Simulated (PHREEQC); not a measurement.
0.081 mol of Quartz (SiO2) reacts with 1 kg of water at 60 °C by the database's rate law, with 25 m² per mol, salt factor 1. Oxygen is held at 0.21 atm. No CO2 enters from the air. Precipitation was switched off in this run.

Base run: PHREEQC, ion-association model, phreeqc.dat. Each further column changes one thing. The table gives dissolved Si (mol/kgw).

```csv
time (s),base,surface area ten times larger,temperature from 60 to 75 °C
2000,3.73e-9,3.73e-8,1.51e-8
3170,5.91e-9,5.91e-8,2.40e-8
5020,9.36e-9,?,3.79e-8
12600,2.35e-8,2.35e-7,9.52e-8
20000,3.73e-8,3.73e-7,1.51e-7
31700,5.91e-8,5.90e-7,2.40e-7
79600,1.48e-7,?,6.01e-7
126000,2.35e-7,2.34e-6,9.51e-7
200000,3.73e-7,3.71e-6,1.51e-6
317000,5.90e-7,?,2.39e-6
502000,9.34e-7,?,3.78e-6
1260000,2.34e-6,?,9.42e-6
2000000,3.71e-6,?,1.49e-5
```

### Question
What belongs in the gaps?

### Answer

- 5020, surface area ten times larger: 9.36e-8
- 79600, surface area ten times larger: 1.48e-6
- 317000, surface area ten times larger: 5.85e-6
- 502000, surface area ten times larger: 9.21e-6
- 1260000, surface area ten times larger: 2.26e-5
- 2000000, surface area ten times larger: 3.51e-5

Away from 25 °C the constants follow the database's enthalpies or fits; those with neither stay at their 25 °C values.
